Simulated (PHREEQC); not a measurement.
PHREEQC input (ion-association model, phreeqc.dat):

```
SOLUTION 1
  temp 25
  units mol/kgw
  pH 7 charge
  S(6) 0.09
  Na 0.09003
  F 3e-05
  Cl 0.011
  Li 0.011
END
```

Output (species under 1e-12 mol/kgw left out):

```
Initial solution 1.

-----------------------------Solution composition------------------------------

	Elements           Molality       Moles

	Cl                1.100e-02   1.100e-02
	F                 3.000e-05   3.000e-05
	Li                1.100e-02   1.100e-02
	Na                9.003e-02   9.003e-02
	S(6)              9.000e-02   9.000e-02

----------------------------Description of solution----------------------------

                                       pH  =   1.476      Charge balance
                                       pe  =   4.000
    Specific Conductance (µS/cm,  25°C)  = 21756
                        Density (g/cm³)  =   1.00554
                               Volume (L)  =   1.00570
                        Activity of water  =   0.996
                 Ionic strength (mol/kgw)  =   1.737e-01
                       Mass of water (kg)  =   1.000e+00
                 Total alkalinity (eq/kg)  =  -9.000e-02
                       Temperature (°C)  =  25.00
                  Electrical balance (eq)  =   2.776e-17
 Percent error, 100*(Cat-|An|)/(Cat+|An|)  =   0.00
                               Iterations  =  10
                                  Total H  = 1.111024e+02
                                  Total O  = 5.586622e+01

----------------------------Distribution of species----------------------------

                                               Log       Log       Log    mole V
   Species          Molality    Activity  Molality  Activity     Gamma  cm³/mol

   H+              4.163e-02   3.343e-02    -1.381    -1.476    -0.095      0.00
   H2O             5.551e+01   9.959e-01     1.744    -0.002     0.000     18.07
Cl            1.100e-02
   Cl-             1.100e-02   7.986e-03    -1.959    -2.098    -0.139     18.43
F             3.000e-05
   HF              2.914e-05   3.033e-05    -4.536    -4.518     0.017     12.50
   F-              8.420e-07   6.048e-07    -6.075    -6.218    -0.144     -0.95
   NaF             2.152e-08   2.239e-08    -7.667    -7.650     0.017      7.26
   HF2-            9.351e-11   7.037e-11   -10.029   -10.153    -0.123     22.42
Li            1.100e-02
   Li+             1.048e-02   8.008e-03    -1.980    -2.096    -0.117     -1.05
   LiSO4-          5.231e-04   3.912e-04    -3.281    -3.408    -0.126     (0)
Na            9.003e-02
   Na+             8.525e-02   6.435e-02    -1.069    -1.191    -0.122     -0.97
   NaSO4-          4.782e-03   3.609e-03    -2.320    -2.443    -0.122     17.26
   NaF             2.152e-08   2.239e-08    -7.667    -7.650     0.017      7.26
S(6)          9.000e-02
   HSO4-           4.834e-02   3.638e-02    -1.316    -1.439    -0.123     40.63
   SO4-2           3.636e-02   1.119e-02    -1.439    -1.951    -0.512     15.97
   NaSO4-          4.782e-03   3.609e-03    -2.320    -2.443    -0.122     17.26
   LiSO4-          5.231e-04   3.912e-04    -3.281    -3.408    -0.126     (0)

------------------------------Saturation indices-------------------------------

  Phase               SI** log IAP   log K(298 K,   1 atm)

  H2(g)           -11.00    -14.10   -3.10  H2
  H2O(g)           -1.50     -0.00    1.50  H2O
  Halite           -4.86     -3.29    1.57  NaCl
  O2(g)           -61.29    -64.18   -2.89  O2

**For a gas, SI = log10(fugacity). Fugacity = pressure * phi / 1 atm.
  For ideal gases, phi = 1.
```

This is a speciation only: nothing precipitates in the calculation. Rows of some solids may be left out of the saturation table. The pe isn't typed and stays at its default of 4, so the indices of metals, sulfur and redox gases mean little.
